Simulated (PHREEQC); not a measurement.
Make-up at 25 °C: 2 mmol/kgw NaHCO3, 0.072 mmol/kgw Na2HPO4 and 0.86 mmol/kgw NaCl. Closed to the air; pH follows from the charge balance.

Model: ion-association model, phreeqc.dat, run in PHREEQC.

```csv
quantity,before,after
pH,8.30,8.31
ionic strength (mol/kgw),0.00309,0.00223
HPO4-2 (mol/kgw),6.72e-5,6.72e-5
CO3-2 (mol/kgw),2.20e-5,2.19e-5
CO2 (mol/kgw),2.06e-5,2.03e-5
H2PO4- (mol/kgw),4.50e-6,4.52e-6
```

Question: Which change was made?
A. NaHCO3 from 0.002 to 0.0022 mol/kgw
B. NaCl left out
C. 0.00035 mol/kgw HBF4 added
D. NaCl replaced by Na2S at the same molality
E. temperature from 25 to 60 °C

Answer: B, NaCl left out

Precipitation was switched off in this run.
